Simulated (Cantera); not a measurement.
# Reactions in the system F-H-Mg-S

Source: NASA polynomial tables (part measured, part estimated), evaluated in Cantera. Values are per mole of reaction as written; species without (g) are pure solids or liquids, kept so even where they would boil at 1 bar.

2 MgF₂ + MgS = SF₄(g) + 3 Mg

```tsv
T (K)	ΔH° (kJ)	ΔS° (J/K)	ΔG° (kJ)	log10 K	condensed phases
750	1822.9	215.7	1661.1	-115.69	MgF₂(s), MgS(s), Mg(s)
775	1822.5	215.2	1655.7	-111.59	MgF₂(s), MgS(s), Mg(s)
800	1822.1	214.7	1650.3	-107.75	MgF₂(s), MgS(s), Mg(s)
825	1821.8	214.3	1645.0	-104.15	MgF₂(s), MgS(s), Mg(s)
850	1821.4	213.9	1639.6	-100.76	MgF₂(s), MgS(s), Mg(s)
875	1821.1	213.5	1634.3	-97.56	MgF₂(s), MgS(s), Mg(s)
900	1820.8	213.2	1629.0	-94.54	MgF₂(s), MgS(s), Mg(s)
925	1845.7	240.2	1623.6	-91.68	MgF₂(s), MgS(s), Mg(l)
950	1845.6	240.0	1617.6	-88.94	MgF₂(s), MgS(s), Mg(l)
```

SF₆(g) + 3 Mg(g) = 3 MgF₂ + S

```csv
T (K),ΔH° (kJ),ΔS° (J/K),ΔG° (kJ),log10 K
750,-2564.1,-473.1,-2209.3,153.86
775,-2562.7,-471.2,-2197.4,148.10
800,-2561.2,-469.4,-2185.7,142.71
825,-2559.7,-467.5,-2174.0,137.64
850,-2558.2,-465.7,-2162.3,132.88
875,-2556.6,-463.9,-2150.7,128.39
900,-2555.0,-462.1,-2139.1,124.15
925,-2553.4,-460.4,-2127.6,120.14
950,-2551.8,-458.7,-2116.1,116.35
```

MgF₂ + H₂(g) = 2 HF(g) + Mg(g)

```json
[
 {"T (K)": "750", "ΔH° (kJ)": "716.2", "ΔS° (J/K)": "288.9", "ΔG° (kJ)": "499.6", "log10 K": "-34.79"},
 {"T (K)": "775", "ΔH° (kJ)": "715.5", "ΔS° (J/K)": "288.0", "ΔG° (kJ)": "492.3", "log10 K": "-33.18"},
 {"T (K)": "800", "ΔH° (kJ)": "714.8", "ΔS° (J/K)": "287.1", "ΔG° (kJ)": "485.2", "log10 K": "-31.68"},
 {"T (K)": "825", "ΔH° (kJ)": "714.1", "ΔS° (J/K)": "286.2", "ΔG° (kJ)": "478.0", "log10 K": "-30.26"},
 {"T (K)": "850", "ΔH° (kJ)": "713.4", "ΔS° (J/K)": "285.3", "ΔG° (kJ)": "470.8", "log10 K": "-28.93"},
 {"T (K)": "875", "ΔH° (kJ)": "712.7", "ΔS° (J/K)": "284.5", "ΔG° (kJ)": "463.7", "log10 K": "-27.68"},
 {"T (K)": "900", "ΔH° (kJ)": "711.9", "ΔS° (J/K)": "283.7", "ΔG° (kJ)": "456.6", "log10 K": "-26.50"},
 {"T (K)": "925", "ΔH° (kJ)": "711.2", "ΔS° (J/K)": "282.9", "ΔG° (kJ)": "449.5", "log10 K": "-25.39"},
 {"T (K)": "950", "ΔH° (kJ)": "710.5", "ΔS° (J/K)": "282.1", "ΔG° (kJ)": "442.5", "log10 K": "-24.33"}
]
```
